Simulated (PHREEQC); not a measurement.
PHREEQC input (ion-association model, wateq4f.dat):

```
SOLUTION 1
  temp 55
  units mol/kgw
  pH 7 charge
  Br 0.026
  Cl 0.000124
  Mg 6.2e-05
END
```

Output:

```
Initial solution 1.

-----------------------------Solution composition------------------------------

	Elements           Molality       Moles

	Br                2.600e-02   2.600e-02
	Cl                1.240e-04   1.240e-04
	Mg                6.200e-05   6.200e-05

----------------------------Description of solution----------------------------

                                       pH  =   1.644      Charge balance
                                       pe  =   4.000
                        Activity of water  =   0.999
                 Ionic strength (mol/kgw)  =   2.619e-02
                       Mass of water (kg)  =   1.000e+00
                 Total alkalinity (eq/kg)  =  -2.600e-02
                       Temperature (°C)  =  55.00
                  Electrical balance (eq)  =  -3.821e-19
 Percent error, 100*(Cat-|An|)/(Cat+|An|)  =  -0.00
                               Iterations  =   9
                                  Total H  = 1.110384e+02
                                  Total O  = 5.550622e+01

----------------------------Distribution of species----------------------------

                                               Log       Log       Log    mole V
   Species          Molality    Activity  Molality  Activity     Gamma  cm³/mol

   H+              2.600e-02   2.271e-02    -1.585    -1.644    -0.059      0.00
   OH-             3.683e-12   3.110e-12   -11.434   -11.507    -0.074     (0)
   H2O             5.551e+01   9.991e-01     1.744    -0.000     0.000     18.28
Br            2.600e-02
   Br-             2.600e-02   2.208e-02    -1.585    -1.656    -0.071     (0)
Cl            1.240e-04
   Cl-             1.240e-04   1.048e-04    -3.907    -3.980    -0.073     (0)
H(0)          5.531e-15
   H2              2.766e-15   2.782e-15   -14.558   -14.556     0.003     (0)
Mg            6.200e-05
   Mg+2            6.200e-05   3.373e-05    -4.208    -4.472    -0.264     (0)
   MgOH+           7.331e-14   6.316e-14   -13.135   -13.200    -0.065     (0)
O(0)          0.000e+00
   O2              0.000e+00   0.000e+00   -54.476   -54.473     0.003     (0)

------------------------------Saturation indices-------------------------------

  Phase               SI** log IAP   log K(328 K,   1 atm)

  Brucite         -16.21     -1.19   15.02  Mg(OH)2
  H2(g)           -11.29    -14.56   -3.27  H2
  H2O(g)           -0.81     -0.00    0.80  H2O
  O2(g)           -51.42    -54.47   -3.05  O2

**For a gas, SI = log10(fugacity). Fugacity = pressure * phi / 1 atm.
  For ideal gases, phi = 1.
```

This is a speciation only: nothing precipitates in the calculation. Away from 25 °C the constants follow the database's enthalpies or fits; those with neither stay at their 25 °C values. Rows of some solids may be left out of the saturation table. The pe isn't typed and stays at its default of 4, so the indices of metals, sulfur and redox gases mean little. Solids whose constants lack an enthalpy keep their 25 °C log K in the table.
